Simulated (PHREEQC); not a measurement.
Part of a PHREEQC output (ion-association model, phreeqc.dat) (species under 1e-09 mol/kgw left out):

```
Initial solution 1.

-----------------------------Solution composition------------------------------

	Elements           Molality       Moles

	F                 4.249e-02   4.249e-02
	P                 1.100e-01   1.100e-01
	Si                6.700e-03   6.700e-03
	Tma               1.900e-04   1.900e-04

----------------------------Description of solution----------------------------

                                       pH  =   1.507      Charge balance
                                       pe  =   4.000
    Specific Conductance (µS/cm,  21°C)  = 10722
                        Density (g/cm³)  =   1.00457
                               Volume (L)  =   1.00723
                        Activity of water  =   0.997
                 Ionic strength (mol/kgw)  =   4.254e-02
                       Mass of water (kg)  =   1.000e+00
                 Total alkalinity (eq/kg)  =  -1.523e-01
                       Temperature (°C)  =  21.00
                  Electrical balance (eq)  =   1.145e-12
 Percent error, 100*(Cat-|An|)/(Cat+|An|)  =   0.00
                               Iterations  =  10
                                  Total H  = 1.113619e+02
                                  Total O  = 5.594821e+01

----------------------------Distribution of species----------------------------

                                               Log       Log       Log    mole V
   Species          Molality    Activity  Molality  Activity     Gamma  cm³/mol

   H+              3.614e-02   3.112e-02    -1.442    -1.507    -0.065      0.00
   H2O             5.551e+01   9.973e-01     1.744    -0.001     0.000     18.05
F             4.249e-02
   SiF6-2          6.201e-03   3.021e-03    -2.208    -2.520    -0.312     42.94
   HF              5.132e-03   5.183e-03    -2.290    -2.285     0.004     12.31
   F-              1.449e-04   1.193e-04    -3.839    -3.924    -0.084     -1.21
   HF2-            2.760e-06   2.295e-06    -5.559    -5.639    -0.080     22.02
P             1.100e-01
   H3PO4           8.622e-02   8.706e-02    -1.064    -1.060     0.004     47.18
   H2PO4-          2.378e-02   1.994e-02    -1.624    -1.700    -0.077     33.50
   HPO4-2          7.982e-08   3.889e-08    -7.098    -7.410    -0.312      7.46
Si            6.700e-03
   SiF6-2          6.201e-03   3.021e-03    -2.208    -2.520    -0.312     42.94
   H4SiO4          4.988e-04   5.037e-04    -3.302    -3.298     0.004     52.43
Tma           1.900e-04
   Tma+            1.900e-04   1.572e-04    -3.721    -3.803    -0.082     (0)

------------------------------Saturation indices-------------------------------

  Phase               SI** log IAP   log K(294 K,   1 atm)

  Chalcedony        0.30     -3.30   -3.60  SiO2
  H2(g)           -11.06    -14.15   -3.09  H2
  H2O(g)           -1.61     -0.00    1.61  H2O
  O2(g)           -62.54    -65.40   -2.86  O2
  Quartz            0.74     -3.30   -4.04  SiO2
  SiO2(a)          -0.55     -3.30   -2.75  SiO2

**For a gas, SI = log10(fugacity). Fugacity = pressure * phi / 1 atm.
  For ideal gases, phi = 1.
```

What share of the P does its main species hold, and what mean charge does dissolved P carry?

H3PO4 holds 78 % of the P; over all its species the charge per P is -0.22.

No solid was allowed to form. Saturation is exceeded, for instance for Quartz (slow to form), Chalcedony (slow to form); the values hold only as long as no solid forms. (CH3)4N+ isn't in the database: it is added as a free cation with an ion size of 4 Å. SiF6-2 is the database's only silicon fluoride. Rows of some solids may be left out of the saturation table. The pe isn't typed and stays at its default of 4, so the indices of metals, sulfur and redox gases mean little. The printed conductance leaves out ions that have no diffusion coefficient in the database.
